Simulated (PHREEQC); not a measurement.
PHREEQC input (Pitzer model, pitzer.dat):

```
SOLUTION 1
  temp 20
  units mol/kgw
  pH 7 charge
  Cl 2.2
  Mg 2.4
  S(6) 1.3
END
```

Output (species under 1e-10 mol/kgw left out):

```
Initial solution 1.

-----------------------------Solution composition------------------------------

	Elements           Molality       Moles

	Cl                2.200e+00   2.200e+00
	Mg                2.400e+00   2.400e+00
	S(6)              1.300e+00   1.300e+00

----------------------------Description of solution----------------------------

                                       pH  =   5.660      Charge balance
                                       pe  =   4.000
    Specific Conductance (µS/cm,  20°C)  = 66907
                        Density (g/cm³)  =   1.20892
                               Volume (L)  =   1.04325
                        Activity of water  =   0.870
                 Ionic strength (mol/kgw)  =   8.500e+00
                       Mass of water (kg)  =   1.000e+00
                 Total alkalinity (eq/kg)  =   6.734e-17
                       Temperature (°C)  =  20.00
                  Electrical balance (eq)  =  -1.245e-12
 Percent error, 100*(Cat-|An|)/(Cat+|An|)  =  -0.00
                               Iterations  =  13
                         Gamma iterations  =   6
                      Osmotic coefficient  =   1.30928
                         Density of water  =   0.99820
                                  Total H  = 1.110124e+02
                                  Total O  = 6.070622e+01

----------------------------Distribution of species----------------------------

                                                    MacInnes  MacInnes
                                MacInnes       Log       Log       Log    mole V
   Species          Molality    Activity  Molality  Activity     Gamma  cm³/mol

   H+              6.595e-07   2.190e-06    -6.181    -5.660     0.521      0.00
   OH-             5.044e-08   2.720e-09    -7.297    -8.565    -1.268      7.53
   H2O             5.551e+01   8.701e-01     1.744    -0.060     0.000     18.05
Cl            2.200e+00
   Cl-             2.200e+00   1.473e+00     0.342     0.168    -0.174     20.32
Mg            2.400e+00
   Mg+2            2.400e+00   3.904e+00     0.380     0.591     0.211    -16.64
   MgOH+           1.947e-06   1.545e-06    -5.711    -5.811    -0.101     (0)
S(6)          1.300e+00
   SO4-2           1.300e+00   6.873e-03     0.114    -2.163    -2.277     28.21
   HSO4-           1.338e-06   1.249e-06    -5.873    -5.903    -0.030     41.91

------------------------------Saturation indices-------------------------------

  Phase               SI** log IAP   log K(293 K,   1 atm)

  Bischofite       -4.09      0.57    4.65  MgCl2:6H2O
  Brucite          -5.60    -16.54  -10.94  Mg(OH)2
  Epsomite         -0.11     -1.99   -1.89  MgSO4:7H2O
  H2O(g)           -1.69     -0.06    1.63  H2O
  Hexahydrite      -0.38     -1.93   -1.55  MgSO4:6H2O
  Kieserite        -1.45     -1.63   -0.18  MgSO4:H2O
  Leonhardite      -0.93     -1.81   -0.89  MgSO4:4H2O
  MgCl2_2H2O      -14.17      0.81   14.98  MgCl2:2H2O
  MgCl2_4H2O       -6.39      0.69    7.08  MgCl2:4H2O
  Pentahydrite     -0.59     -1.87   -1.28  MgSO4:5H2O

**For a gas, SI = log10(fugacity). Fugacity = pressure * phi / 1 atm.
  For ideal gases, phi = 1.
```

This is a speciation only: nothing precipitates in the calculation. Rows of some solids may be left out of the saturation table. The pe isn't typed and stays at its default of 4, so the indices of metals, sulfur and redox gases mean little.
